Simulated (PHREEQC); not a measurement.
PHREEQC input (ion-association model, phreeqc.dat):

```
SOLUTION 1
  temp 25
  units mmol/kgw
  pH 7 charge
  Cl 176.43
  Cd 27
  Cu(2) 61
  F 0.11
  Na 0.54
  C(4) 1 CO2(g) -2
END
```

Output (species under 1e-12 mol/kgw left out):

```
Initial solution 1.

-----------------------------Solution composition------------------------------

	Elements           Molality       Moles

	C(4)              3.622e-04   3.622e-04  Equilibrium with CO2(g)
	Cd                2.700e-02   2.700e-02
	Cl                1.764e-01   1.764e-01
	Cu(2)             6.100e-02   6.100e-02
	F                 1.100e-04   1.100e-04
	Na                5.400e-04   5.400e-04

----------------------------Description of solution----------------------------

                                       pH  =   4.267      Charge balance
                                       pe  =   4.000
    Specific Conductance (µS/cm,  25°C)  = 12478
                        Density (g/cm³)  =   1.00876
                               Volume (L)  =   1.00440
                        Activity of water  =   0.996
                 Ionic strength (mol/kgw)  =   1.994e-01
                       Mass of water (kg)  =   1.000e+00
                 Total alkalinity (eq/kg)  =   1.836e-14
                       Total CO2 (mol/kg)  =   3.622e-04
                       Temperature (°C)  =  25.00
                  Electrical balance (eq)  =   3.698e-12
 Percent error, 100*(Cat-|An|)/(Cat+|An|)  =   0.00
                               Iterations  =   9
                                  Total H  = 1.110126e+02
                                  Total O  = 5.550701e+01

----------------------------Distribution of species----------------------------

                                               Log       Log       Log    mole V
   Species          Molality    Activity  Molality  Activity     Gamma  cm³/mol

   H+              6.782e-05   5.410e-05    -4.169    -4.267    -0.098      0.00
   OH-             2.635e-10   1.864e-10    -9.579    -9.730    -0.150     -3.50
   H2O             5.551e+01   9.961e-01     1.744    -0.002     0.000     18.07
C(4)          3.622e-04
   CO2             3.250e-04   3.403e-04    -3.488    -3.468     0.020     34.43
   CuHCO3+         3.310e-05   2.471e-05    -4.480    -4.607    -0.127     (0)
   HCO3-           3.734e-06   2.787e-06    -5.428    -5.555    -0.127     25.53
   CuCO3           2.192e-07   2.295e-07    -6.659    -6.639     0.020     (0)
   CdHCO3+         1.572e-07   1.173e-07    -6.804    -6.931    -0.127     (0)
   (CO2)2          2.030e-09   2.125e-09    -8.693    -8.673     0.020     68.87
   NaHCO3          6.045e-10   6.329e-10    -9.219    -9.199     0.020      1.80
   CO3-2           7.786e-12   2.416e-12   -11.109   -11.617    -0.508     -3.61
   CdCO3           2.440e-12   2.555e-12   -11.613   -11.593     0.020     (0)
Cd            2.700e-02
   CdCl+           1.713e-02   1.279e-02    -1.766    -1.893    -0.127      7.59
   CdCl2           5.123e-03   5.363e-03    -2.290    -2.271     0.020     23.14
   Cd+2            4.286e-03   1.332e-03    -2.368    -2.876    -0.508    -17.89
   CdCl3-          4.559e-04   3.404e-04    -3.341    -3.468    -0.127     69.71
   CdF+            1.270e-06   9.478e-07    -5.896    -6.023    -0.127     (0)
   CdHCO3+         1.572e-07   1.173e-07    -6.804    -6.931    -0.127     (0)
   CdOHCl          9.292e-08   9.728e-08    -7.032    -7.012     0.020     (0)
   CdOH+           2.732e-09   2.039e-09    -8.564    -8.691    -0.127     (0)
   Cd2OH+3         1.846e-10   1.330e-11    -9.734   -10.876    -1.142     (0)
   CdF2            1.286e-10   1.346e-10    -9.891    -9.871     0.020     (0)
   CdCO3           2.440e-12   2.555e-12   -11.613   -11.593     0.020     (0)
Cl            1.764e-01
   Cl-             1.405e-01   1.006e-01    -0.852    -0.997    -0.145     18.46
   CdCl+           1.713e-02   1.279e-02    -1.766    -1.893    -0.127      7.59
   CuCl+           6.666e-03   4.790e-03    -2.176    -2.320    -0.144      1.14
   CdCl2           5.123e-03   5.363e-03    -2.290    -2.271     0.020     23.14
   CdCl3-          4.559e-04   3.404e-04    -3.341    -3.468    -0.127     69.71
   CuCl2           2.471e-04   2.588e-04    -3.607    -3.587     0.020     31.02
   CuCl3-          1.285e-07   9.235e-08    -6.891    -7.035    -0.144     (0)
   CdOHCl          9.292e-08   9.728e-08    -7.032    -7.012     0.020     (0)
   CuCl4-2         1.561e-10   4.655e-11    -9.807   -10.332    -0.526     (0)
Cu(2)         6.100e-02
   Cu+2            5.399e-02   1.769e-02    -1.268    -1.752    -0.485    -25.76
   CuCl+           6.666e-03   4.790e-03    -2.176    -2.320    -0.144      1.14
   CuCl2           2.471e-04   2.588e-04    -3.607    -3.587     0.020     31.02
   CuHCO3+         3.310e-05   2.471e-05    -4.480    -4.607    -0.127     (0)
   CuF+            2.438e-05   1.820e-05    -4.613    -4.740    -0.127     (0)
   Cu2(OH)2+2      1.495e-05   4.645e-06    -4.825    -5.333    -0.508     (0)
   CuOH+           4.534e-06   3.258e-06    -5.344    -5.487    -0.144     (0)
   CuCO3           2.192e-07   2.295e-07    -6.659    -6.639     0.020     (0)
   CuCl3-          1.285e-07   9.235e-08    -6.891    -7.035    -0.144     (0)
   Cu(OH)2         1.197e-07   1.253e-07    -6.922    -6.902     0.020     (0)
   CuCl4-2         1.561e-10   4.655e-11    -9.807   -10.332    -0.526     (0)
F             1.100e-04
   F-              7.995e-05   5.654e-05    -4.097    -4.248    -0.150     -0.92
   CuF+            2.438e-05   1.820e-05    -4.613    -4.740    -0.127     (0)
   HF              4.381e-06   4.587e-06    -5.358    -5.338     0.020     12.50
   CdF+            1.270e-06   9.478e-07    -5.896    -6.023    -0.127     (0)
   NaF             1.255e-08   1.314e-08    -7.901    -7.881     0.020      7.26
   HF2-            1.333e-09   9.951e-10    -8.875    -9.002    -0.127     22.45
   CdF2            1.286e-10   1.346e-10    -9.891    -9.871     0.020     (0)
Na            5.400e-04
   Na+             5.400e-04   4.039e-04    -3.268    -3.394    -0.126     -0.93
   NaF             1.255e-08   1.314e-08    -7.901    -7.881     0.020      7.26
   NaHCO3          6.045e-10   6.329e-10    -9.219    -9.199     0.020      1.80

------------------------------Saturation indices-------------------------------

  Phase               SI** log IAP   log K(298 K,   1 atm)

  Cd(OH)2          -8.00      5.65   13.65  Cd(OH)2
  CO2(g)           -2.00     -3.47   -1.47  CO2	 Pressure   0.0 atm, phi 1.000
  H2(g)           -16.58    -19.68   -3.10  H2
  H2O(g)           -1.50     -0.00    1.50  H2O
  Halite           -5.96     -4.39    1.57  NaCl
  O2(g)           -50.12    -53.02   -2.89  O2
  Otavite          -2.39    -14.49  -12.10  CdCO3

**For a gas, SI = log10(fugacity). Fugacity = pressure * phi / 1 atm.
  For ideal gases, phi = 1.
```

This is a speciation only: nothing precipitates in the calculation. Complexes and solids missing from the database can't appear. Rows of some solids may be left out of the saturation table. The pe isn't typed and stays at its default of 4, so the indices of metals, sulfur and redox gases mean little. The printed conductance leaves out ions that have no diffusion coefficient in the database.
